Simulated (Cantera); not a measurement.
Cantera with NASA thermochemical tables; ideal gases at 1 bar, condensed phases pure. Values are per mole of reaction as written; species without (g) are pure solids or liquids, kept so even where they would boil at 1 bar.

Between 300 and 1598 K, where is each reaction favourable under standard conditions?
- 2 NO(g) + 2 LiOH = Li2O + N2O(g) + H2O2(g)


- 2 NO(g) + 2 LiOH = Li2O + N2O(g) + H2O2(g): ΔG° is 138 kJ at 300 K and 244 kJ at 1598 K; it stays positive (K < 1). ΔH° is 54 kJ and ΔS° -119 J/K at 1598 K.
